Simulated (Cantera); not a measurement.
# Adiabatic ignition

An adiabatic, constant-pressure homogeneous reactor starts with C2H4 : O2 : N2 = 1 : 4.17 : 15.7 (molar parts), at 1600 K and 6.00 bar.

Model: GRI-Mech 3.0 (53 species, 325 reactions), integrated in Cantera. GRI-Mech 3.0 was tuned for natural gas; its chemistry of ethylene as a main component is partial and can be far from experiment.

```csv
t (s),T (K),x C2H4,x O2,x OH,x H,x CH2
3.00e-6,1601,0.0475,0.199,3.04e-5,3.86e-5,6.11e-8
7.05e-6,2433,<1e-12,0.0734,0.0186,0.0108,1.12e-10
1.66e-5,2738,<1e-12,0.0635,0.0184,0.00479,<1e-12
3.89e-5,2850,<1e-12,0.0606,0.0164,0.00262,<1e-12
9.15e-5,2855,<1e-12,0.0592,0.0160,0.00247,<1e-12
0.000215,2849,<1e-12,0.0570,0.0157,0.00242,<1e-12
0.000505,2841,<1e-12,0.0543,0.0152,0.00235,<1e-12
0.00119,2837,<1e-12,0.0527,0.0149,0.00231,<1e-12
0.00279,2836,<1e-12,0.0525,0.0149,0.00231,<1e-12
0.00656,2836,<1e-12,0.0525,0.0149,0.00231,<1e-12
0.0154,2836,<1e-12,0.0525,0.0149,0.00231,<1e-12
0.0362,2836,<1e-12,0.0525,0.0149,0.00231,<1e-12
0.0851,2836,<1e-12,0.0525,0.0149,0.00231,<1e-12
0.200,2836,<1e-12,0.0525,0.0149,0.00231,<1e-12
```
x: mole fraction; the columns are a selection and need not sum to one.

```json
{
 "time_of_steepest_temperature_rise": "5.37 µs",
 "temperature at 0.200 s": "2836 K",
 "equilibrium_temperature": "2836 K",
 "x(C2H4) at 0.200 s": "<1e-12 (gas-phase equilibrium <1e-12)",
 "x(O2) at 0.200 s": "0.0525 (gas-phase equilibrium 0.0525)",
 "x(OH) at 0.200 s": "0.0149 (gas-phase equilibrium 0.0149)"
}
```
